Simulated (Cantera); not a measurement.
Cantera run, input and output.

```python
import numpy as np
import cantera as ct

gas = ct.Solution("gri30.yaml")
gas.TPX = 1325, 100000, {'CH4': 1, 'CO2': 1.5}
reactor = ct.IdealGasConstPressureReactor(gas, energy="off", clone=False)
net = ct.ReactorNet([reactor])
net.rtol, net.atol = 1e-08, 1e-18
show = ['CH4', 'CO2', 'H2O2', 'C2H4', 'CH2O', 'CH2CO', 'C2H6']
times = np.geomspace(2e-06, 2, 14)

steps = ct.SolutionArray(gas, extra=["t"])
rows = []
print(f"{'t/s':>10s}{'T/K':>9s}{'P/Pa':>11s}" + "".join(f"{s:>11s}" for s in show))
for t in times:
    while net.time < t:
        t_next = net.step()
        steps.append(gas.state, t=t_next)
    rows.append([np.interp(t, steps.t, y) for y in (steps.T, steps.P, *steps(*show).X.T)])
    print(f"{t:10.3e}{rows[-1][0]:9.1f}{rows[-1][1]:11.4g}" + "".join(f"{x:11.3e}" for x in rows[-1][2:]))
rate = np.gradient(steps.T, steps.t)
print("integrator steps:", len(steps.t))
if steps.T.max() > steps.T[0] + 200:
    print(f"time of steepest temperature rise: {steps.t[rate.argmax()]:.4e} s")
gas.TPX = 1325, 100000, {'CH4': 1, 'CO2': 1.5}
gas.equilibrate("TP")
print(f"equilibrium (TP): T = {gas.T:.1f} K  " + "  ".join(f"{s} {gas[s].X[0]:.3e}" for s in show))
```

Result:

```
       t/s      T/K       P/Pa        CH4        CO2       H2O2       C2H4       CH2O      CH2CO       C2H6
 2.000e-06   1325.0      1e+05  4.000e-01  6.000e-01  1.948e-23  3.885e-17  3.750e-17  3.481e-24  4.937e-15
 5.789e-06   1325.0      1e+05  4.000e-01  6.000e-01  1.087e-22  2.475e-15  4.610e-16  9.812e-23  1.339e-13
 1.675e-05   1325.0      1e+05  4.000e-01  6.000e-01  6.192e-22  1.136e-13  6.844e-15  2.510e-21  3.405e-12
 4.849e-05   1325.0      1e+05  4.000e-01  6.000e-01  2.947e-21  3.678e-12  1.262e-13  6.129e-20  8.290e-11
 1.403e-04   1325.0      1e+05  4.000e-01  6.000e-01  8.454e-21  9.979e-11  2.720e-12  1.500e-18  2.011e-09
 4.062e-04   1325.0      1e+05  4.000e-01  6.000e-01  1.215e-20  2.430e-09  6.084e-11  3.629e-17  4.693e-08
 1.176e-03   1325.0      1e+05  4.000e-01  6.000e-01  1.135e-20  4.705e-08  1.131e-09  8.147e-16  8.822e-07
 3.403e-03   1325.0      1e+05  4.000e-01  6.000e-01  1.113e-20  4.349e-07  9.751e-09  1.252e-14  7.559e-06
 9.848e-03   1325.0      1e+05  3.999e-01  6.000e-01  1.169e-20  2.159e-06  3.994e-08  1.300e-13  3.000e-05
 2.850e-02   1325.0      1e+05  3.998e-01  6.000e-01  1.384e-20  1.106e-05  1.302e-07  1.352e-12  9.251e-05
 8.249e-02   1325.0      1e+05  3.993e-01  5.999e-01  2.299e-20  7.198e-05  3.400e-07  1.735e-11  2.464e-04
 2.388e-01   1325.0      1e+05  3.977e-01  5.996e-01  6.753e-20  4.633e-04  5.371e-07  2.938e-10  4.768e-04
 6.910e-01   1325.0      1e+05  3.925e-01  5.976e-01  3.220e-19  1.627e-03  5.585e-07  5.600e-09  5.242e-04
 2.000e+00   1325.0      1e+05  3.773e-01  5.892e-01  2.144e-18  2.529e-03  4.833e-07  9.199e-08  4.183e-04
integrator steps: 984
equilibrium (TP): T = 1325.0 K  CH4 2.033e-05  CO2 4.650e-02  H2O2 9.832e-17  C2H4 1.134e-10  CH2O 8.976e-08  CH2CO 1.047e-10  C2H6 1.687e-12
```

Computed with Cantera and GRI-Mech 3.0 (53 species, 325 reactions).
